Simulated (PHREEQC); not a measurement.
Part of a PHREEQC output (ion-association model, wateq4f.dat) (species under 1e-09 mol/kgw left out):

```
Initial solution 1.

-----------------------------Solution composition------------------------------

	Elements           Molality       Moles

	Cl                7.100e-02   7.100e-02
	Fe(2)             7.500e-05   7.500e-05
	K                 4.900e-02   4.900e-02
	Ni                1.100e-02   1.100e-02
	S(6)              7.500e-05   7.500e-05

----------------------------Description of solution----------------------------

                                       pH  =   6.217      Charge balance
                                       pe  =   4.000
                        Activity of water  =   0.998
                 Ionic strength (mol/kgw)  =   8.048e-02
                       Mass of water (kg)  =   1.000e+00
                 Total alkalinity (eq/kg)  =   1.560e-14
                       Temperature (°C)  =  18.00
                  Electrical balance (eq)  =   2.406e-12
 Percent error, 100*(Cat-|An|)/(Cat+|An|)  =   0.00
                               Iterations  =   4
                                  Total H  = 1.110124e+02
                                  Total O  = 5.550652e+01

----------------------------Distribution of species----------------------------

                                               Log       Log       Log    mole V
   Species          Molality    Activity  Molality  Activity     Gamma  cm³/mol

   H+              7.267e-07   6.073e-07    -6.139    -6.217    -0.078      0.00
   OH-             1.217e-08   9.493e-09    -7.915    -8.023    -0.108     (0)
   H2O             5.551e+01   9.978e-01     1.744    -0.001     0.000     18.04
Cl            7.100e-02
   Cl-             7.007e-02   5.481e-02    -1.154    -1.261    -0.107     (0)
   NiCl+           7.053e-04   5.613e-04    -3.152    -3.251    -0.099     (0)
   NiCl2           1.096e-04   1.117e-04    -3.960    -3.952     0.008     (0)
   FeCl+           2.926e-06   2.337e-06    -5.534    -5.631    -0.098     (0)
Fe(2)         7.500e-05
   Fe+2            7.196e-05   3.089e-05    -4.143    -4.510    -0.367     (0)
   FeCl+           2.926e-06   2.337e-06    -5.534    -5.631    -0.098     (0)
   FeSO4           1.010e-07   1.029e-07    -6.996    -6.988     0.008     (0)
   FeOH+           1.176e-08   9.392e-09    -7.930    -8.027    -0.098     (0)
K             4.900e-02
   K+              4.899e-02   3.832e-02    -1.310    -1.417    -0.107     (0)
   KSO4-           6.320e-06   5.076e-06    -5.199    -5.295    -0.095     (0)
Ni            1.100e-02
   Ni+2            1.017e-02   4.077e-03    -1.993    -2.390    -0.397     (0)
   NiCl+           7.053e-04   5.613e-04    -3.152    -3.251    -0.099     (0)
   NiCl2           1.096e-04   1.117e-04    -3.960    -3.952     0.008     (0)
   NiSO4           1.567e-05   1.597e-05    -4.805    -4.797     0.008     (0)
   NiOH+           7.019e-07   5.585e-07    -6.154    -6.253    -0.099     (0)
   Ni(OH)2         1.080e-09   1.100e-09    -8.967    -8.958     0.008     (0)
S(6)          7.500e-05
   SO4-2           5.291e-05   2.136e-05    -4.277    -4.670    -0.394     (0)
   NiSO4           1.567e-05   1.597e-05    -4.805    -4.797     0.008     (0)
   KSO4-           6.320e-06   5.076e-06    -5.199    -5.295    -0.095     (0)
   FeSO4           1.010e-07   1.029e-07    -6.996    -6.988     0.008     (0)
   HSO4-           1.372e-09   1.088e-09    -8.863    -8.964    -0.101     (0)

------------------------------Saturation indices-------------------------------

  Phase               SI** log IAP   log K(291 K,   1 atm)

  Bunsenite        -2.83     10.04   12.87  NiO
  H2(g)           -20.43    -23.55   -3.12  H2
  H2O(g)           -1.70     -0.00    1.70  H2O
  Melanterite      -6.89     -9.19   -2.30  FeSO4:7H2O
  Morenosite       -4.65     -7.07   -2.41  NiSO4:7H2O
  Ni(OH)2          -0.22     10.04   10.26  Ni(OH)2
  Ni4(OH)6SO4      -8.94     23.06   32.00  Ni4(OH)6SO4
  O2(g)           -44.75    -47.59   -2.84  O2
  Retgersite       -5.01     -7.07   -2.06  NiSO4:6H2O

**For a gas, SI = log10(fugacity). Fugacity = pressure * phi / 1 atm.
  For ideal gases, phi = 1.
```

### Question
What share of the Ni does its main species hold, and what mean charge does dissolved Ni carry?

### Answer
Ni+2 holds 92 % of the Ni; over all its species the charge per Ni is 1.91.

This is a speciation only: nothing precipitates in the calculation. Complexes and solids missing from the database can't appear. In wateq4f.dat the enthalpy of Ni(OH)2 has the wrong sign, so its saturation index can't be trusted away from 25 °C. Rows of some solids may be left out of the saturation table. The pe isn't typed and stays at its default of 4, so the indices of metals, sulfur and redox gases mean little. Solids whose constants lack an enthalpy keep their 25 °C log K in the table.
